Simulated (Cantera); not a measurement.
Charge: 1 mol Si₃N₄, 0.03 mol CO₂, a varied amount of H₂, equilibrated at 0.400 Pa.

Cantera equilibrium calculation (NASA polynomials, part measured and part estimated; ideal gas, pure solids and liquids). Candidate condensed phases: C, C₆H₆, C₇H₈, C₈H₁₈, H₂O, Si, SiC, SiO₂, Si₂N₂O, Si₃N₄; 151 gas species. Mutual solubility and eutectic melting of coexisting phases are not modelled. The numbers say what is thermodynamically allowed, not how fast it happens.

### Question
What condenses at these points (T in K, n(H₂) in mol): (1473, 39); (1873, 21); (2173, 420); (1173, 2); (2073, 6.5); (1673, 39); (1273, 70); (1173, 21)?

### Answer
| T (K) | n(H₂) in mol | condensed phases | Si condensed (%) |
|---|---|---|---|
| 1473 | 39 | Si + SiC | 96.1 |
| 1873 | 21 | gas only | 0.0 |
| 2173 | 420 | gas only | 0.0 |
| 1173 | 2 | SiC + Si₂N₂O + Si₃N₄ | 100.0 |
| 2073 | 6.5 | gas only | 0.0 |
| 1673 | 39 | SiC | 0.3 |
| 1273 | 70 | Si + SiC + Si₂N₂O | 98.3 |
| 1173 | 21 | Si + SiC + Si₂N₂O + Si₃N₄ | 100.0 |
